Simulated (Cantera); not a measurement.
# Silicon oxide and oxynitride deposition: SiH₂Cl₂ + O₃ + N₂

Charge: 1 mol SiH₂Cl₂, a varied amount of O₃, 32 mol N₂, at 0.00970 bar.

Equilibrium computed with Cantera from the NASA thermochemical tables; the gas is ideal and each condensed phase is pure. Candidate condensed phases: H₂O, NH₄Cl, Si, SiO₂, Si₂N₂O, Si₃N₄; 47 gas species. N₂ is the only nitrogen source here; it is nearly inert below about 1500 K, so the nitride shown seldom forms there in practice. Mutual solubility and eutectic melting of coexisting phases are not modelled. The tables' values for SiCl₃ are old estimates. The tables hold silica as quartz up to 1696 K and as liquid above; real silica turns to tridymite and cristobalite and melts near 1996 K. Kinetics and transport are ignored.

Stable condensed phases:

```
T in K \ n(O₃) in mol
         0.074 0.098  0.13  0.17  0.23   0.3   0.4  0.54  0.71  0.94
   1898      A     A     A     A     A     A     B     B     B     B
   1798      A     A     A     A     A     A     B     B     B     B
   1698      C     C     C     A     A     A     B     B     B     B
   1598      D     C     C     C     E     E     E     B     B     B
   1498      D     D     C     E     E     E     E     E     B     B
   1398      D     D     C     E     E     E     E     E     B     B
   1298      D     D     D     E     E     E     E     E     B     B
   1198      D     D     D     E     E     E     E     E     B     B
   1098      D     D     D     E     E     E     E     E     B     B
    998      D     D     D     E     E     E     E     E     B     B
    898      D     D     D     E     E     E     E     E     B     B
    798      D     D     D     E     E     E     E     E     B     B
```

A: gas only; B: SiO₂; C: Si₂N₂O; D: Si₂N₂O + Si₃N₄; E: SiO₂ + Si₂N₂O.
